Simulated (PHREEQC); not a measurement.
Part of a PHREEQC output (ion-association model, wateq4f.dat) (species under 1e-09 mol/kgw left out):

```
Initial solution 1.

-----------------------------Solution composition------------------------------

	Elements           Molality       Moles

	K                 1.700e-03   1.700e-03
	Na                1.160e-02   1.160e-02
	Si                5.800e-03   5.800e-03

----------------------------Description of solution----------------------------

                                       pH  =  11.806      Charge balance
                                       pe  =   4.000
                        Activity of water  =   1.000
                 Ionic strength (mol/kgw)  =   1.363e-02
                       Mass of water (kg)  =   1.000e+00
                 Total alkalinity (eq/kg)  =   1.330e-02
                       Temperature (°C)  =  25.00
                  Electrical balance (eq)  =  -3.632e-12
 Percent error, 100*(Cat-|An|)/(Cat+|An|)  =  -0.00
                               Iterations  =   8
                                  Total H  = 1.110368e+02
                                  Total O  = 5.553664e+01

----------------------------Distribution of species----------------------------

                                               Log       Log       Log    mole V
   Species          Molality    Activity  Molality  Activity     Gamma  cm³/mol

   OH-             7.221e-03   6.399e-03    -2.141    -2.194    -0.052     (0)
   H2O             5.551e+01   9.996e-01     1.744    -0.000     0.000     18.07
K             1.700e-03
   K+              1.700e-03   1.507e-03    -2.770    -2.822    -0.052     (0)
Na            1.160e-02
   Na+             1.160e-02   1.032e-02    -1.936    -1.986    -0.051     (0)
Si            5.800e-03
   H3SiO4-         5.419e-03   4.812e-03    -2.266    -2.318    -0.052     (0)
   H2SiO4-2        3.297e-04   2.093e-04    -3.482    -3.679    -0.197     (0)
   H4SiO4          5.087e-05   5.103e-05    -4.294    -4.292     0.001     (0)

------------------------------Saturation indices-------------------------------

  Phase               SI** log IAP   log K(298 K,   1 atm)

  Chalcedony       -0.74     -4.29   -3.55  SiO2
  Cristobalite     -0.70     -4.29   -3.59  SiO2
  H2(g)           -31.61    -34.76   -3.15  H2
  H2O(g)           -1.51     -0.00    1.51  H2O
  O2(g)           -19.96    -22.86   -2.89  O2
  Quartz           -0.31     -4.29   -3.98  SiO2
  Silicagel        -1.27     -4.29   -3.02  SiO2
  SiO2(a)          -1.58     -4.29   -2.71  SiO2

**For a gas, SI = log10(fugacity). Fugacity = pressure * phi / 1 atm.
  For ideal gases, phi = 1.
```

What share of the Si does its main species hold, and what mean charge does dissolved Si carry?

H3SiO4- holds 93 % of the Si; over all its species the charge per Si is -1.05.

This is a speciation only: nothing precipitates in the calculation. Rows of some solids may be left out of the saturation table. The pe isn't typed and stays at its default of 4, so the indices of metals, sulfur and redox gases mean little.
